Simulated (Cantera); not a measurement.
Input (Python, Cantera) and output of one run.

```python
import numpy as np
import cantera as ct

gas_names = """
    CO2 TiO N N2O CO
""".split()
cond_names = """
    TiC(s) TiC(L) C(gr) Ti4O7(s) Ti4O7(L) TiO(a) TiO(b) TiO(L)
""".split()


# ... load() reads the species with a 1 bar reference pressure and builds the phases ...
species = {s.name: s for s in load("nasa_gas.yaml", gas_names) + load("nasa_condensed.yaml", cond_names)}
# Each term lists the table entries of one substance; the one whose range holds T is used.
reactions = {
    'CO2(g) + TiO(g) + 6 N(g) = 3 N2O(g) + TiC':
        [(-1, ['CO2']), (-1, ['TiO']), (-6, ['N']), (3, ['N2O']), (1, ['TiC(s)', 'TiC(L)'])],
    '3 C + Ti4O7 = 4 TiO + 3 CO(g)':
        [(-3, ['C(gr)']), (-1, ['Ti4O7(s)', 'Ti4O7(L)']), (4, ['TiO(a)', 'TiO(b)', 'TiO(L)']), (3, ['CO'])],
}


def pick(names, T):
    return next(species[n] for n in names if species[n].thermo.min_temp <= T <= species[n].thermo.max_temp)


results = []
for label, terms in reactions.items():
    print(label)
    print("     T/K   dH/kJ  dS/(J/K)   dG/kJ   log10 K")
    for T in [300, 1075, 1125, 1175, 1225, 1275, 1325, 1375, 1425]:
        used = [(nu, pick(names, T)) for nu, names in terms]
        dH = sum(nu * s.thermo.h(T) for nu, s in used) / 1e6
        dS = sum(nu * s.thermo.s(T) for nu, s in used) / 1e3
        dG = dH - T * dS / 1e3
        logK = -dG * 1e6 / (ct.gas_constant * T * np.log(10))
        results.append((label, T, dH, dS, dG, logK, [s.name for _, s in used]))
        print(f"{T:8g} {dH:8.1f} {dS:8.1f} {dG:8.1f} {logK:8.2f}")
```

It prints:

```
CO2(g) + TiO(g) + 6 N(g) = 3 N2O(g) + TiC
     T/K   dH/kJ  dS/(J/K)   dG/kJ   log10 K
     300  -2436.3   -683.1  -2231.4   388.52
    1075  -2447.1   -706.8  -1687.3    81.98
    1125  -2447.0   -706.7  -1651.9    76.70
    1175  -2446.8   -706.6  -1616.6    71.86
    1225  -2446.6   -706.4  -1581.3    67.42
    1275  -2446.3   -706.2  -1545.9    63.33
    1325  -2446.0   -705.9  -1510.6    59.55
    1375  -2445.6   -705.7  -1475.3    56.05
    1425  -2445.2   -705.4  -1440.1    52.79
3 C + Ti4O7 = 4 TiO + 3 CO(g)
     T/K   dH/kJ  dS/(J/K)   dG/kJ   log10 K
     300    902.3    516.2    747.5  -130.14
    1075    885.9    493.5    355.4   -17.27
    1125    884.9    492.6    330.7   -15.36
    1175    884.0    491.8    306.1   -13.61
    1225    883.2    491.1    281.6   -12.01
    1275    899.3    503.8    256.9   -10.52
    1325    898.7    503.4    231.7    -9.13
    1375    898.3    503.1    206.5    -7.85
    1425    898.0    502.9    181.4    -6.65
```

Cantera with NASA thermochemical tables; ideal gases at 1 bar, condensed phases pure. TiC, TiO: taken at fixed stoichiometry. Condensed species are held in their standard states even where they would react or evaporate.
